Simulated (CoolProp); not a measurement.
A simple Rankine cycle with CF3OCH3 (HFE-143m): condensing at 321.15 K, boiler at 3.11 MPa, turbine inlet 419 K, turbine efficiency 0.85, pump efficiency 0.8, no recuperator. Each further row changes one setting.

Computed with CoolProp (reference Helmholtz-energy equation of state, Akasaka 2012).

| case | thermal efficiency (%) | net work (kJ/kg) | heat in (kJ/kg) | turbine exit temperature (K) | volume ratio over the turbine |
|---|---|---|---|---|---|
| as stated | 9.0 | 22.0 | 245 | 378.3 | 3.08 |
| condensing temperature 313.15 K | 10.3 | 26.6 | 257 | 371.7 | 3.78 |
| boiler pressure 2.18 MPa | 6.3 | 16.3 | 257 | 393.9 | 2.07 |
| turbine efficiency 0.75 | 7.8 | 19.1 | 245 | 380.8 | 3.11 |
